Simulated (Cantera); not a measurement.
Input (Python, Cantera) and output of one run.

```python
import numpy as np
import cantera as ct

gas_names = """
    NH3 H
""".split()
cond_names = """
    Cr(cr) Cr(L) Cr2N(s) CrN(s)
""".split()


# ... load() reads the species with a 1 bar reference pressure and builds the phases ...
species = {s.name: s for s in load("nasa_gas.yaml", gas_names) + load("nasa_condensed.yaml", cond_names)}
# Each term lists the table entries of one substance; the one whose range holds T is used.
reactions = {
    'NH3(g) + 2 Cr = Cr2N + 3 H(g)':
        [(-1, ['NH3']), (-2, ['Cr(cr)', 'Cr(L)']), (1, ['Cr2N(s)']), (3, ['H'])],
    'NH3(g) + Cr = CrN + 3 H(g)':
        [(-1, ['NH3']), (-1, ['Cr(cr)', 'Cr(L)']), (1, ['CrN(s)']), (3, ['H'])],
}


def pick(names, T):
    return next(species[n] for n in names if species[n].thermo.min_temp <= T <= species[n].thermo.max_temp)


results = []
for label, terms in reactions.items():
    print(label)
    print("     T/K   dH/kJ  dS/(J/K)   dG/kJ   log10 K")
    for T in [1400, 1450, 1500, 1550, 1600, 1650, 1700, 1750]:
        used = [(nu, pick(names, T)) for nu, names in terms]
        dH = sum(nu * s.thermo.h(T) for nu, s in used) / 1e6
        dS = sum(nu * s.thermo.s(T) for nu, s in used) / 1e3
        dG = dH - T * dS / 1e3
        logK = -dG * 1e6 / (ct.gas_constant * T * np.log(10))
        results.append((label, T, dH, dS, dG, logK, [s.name for _, s in used]))
        print(f"{T:8g} {dH:8.1f} {dS:8.1f} {dG:8.1f} {logK:8.2f}")
```

Output:

```
NH3(g) + 2 Cr = Cr2N + 3 H(g)
     T/K   dH/kJ  dS/(J/K)   dG/kJ   log10 K
    1400    613.7    229.1    293.0   -10.93
    1450    614.8    229.8    281.6   -10.14
    1500    615.7    230.4    270.1    -9.40
    1550    616.6    231.0    258.5    -8.71
    1600    617.4    231.5    247.0    -8.06
    1650    618.1    232.0    235.4    -7.45
    1700    618.8    232.4    223.8    -6.88
    1750    619.4    232.7    212.1    -6.33
NH3(g) + Cr = CrN + 3 H(g)
     T/K   dH/kJ  dS/(J/K)   dG/kJ   log10 K
    1400    618.3    222.2    307.2   -11.46
    1450    619.0    222.7    296.1   -10.66
    1500    619.6    223.1    284.9    -9.92
    1550    620.1    223.5    273.7    -9.23
    1600    620.6    223.8    262.6    -8.57
    1650    621.0    224.0    251.4    -7.96
    1700    621.3    224.2    240.2    -7.38
    1750    621.6    224.4    228.9    -6.83
```

Source: NASA polynomial tables (part measured, part estimated), evaluated in Cantera. Condensed species are held in their standard states even where they would react or evaporate.
